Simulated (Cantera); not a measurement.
A closed system holds: 1 mol (CH3)2SiCl2, a varied amount of H2, at 0.890 bar.

These are equilibrium values from Cantera (NASA tables, ideal gas, pure condensed phases), not measurements of a reactor. Candidate condensed phases: C, C6H6, C7H8, C8H18, Si, SiC; 109 gas species. The feed counts by its element totals alone. The tables' values for SiCl3 are old estimates. The numbers say what is thermodynamically allowed, not how fast it happens.

Task: What condenses at these points (T in °C, n(H2) in mol): (975, 92); (1475, 140); (1475, 29); (875, 92); (1575, 240)?

Result: 
```
T (°C)  n(H2) in mol  condensed phases  Si condensed (%)
------  ------------  ----------------  ----------------
975               92           C + SiC              99.9
1475             140           C + SiC              99.8
1475              29           C + SiC              99.2
875               92               SiC              99.5
1575             240           C + SiC              99.8
```
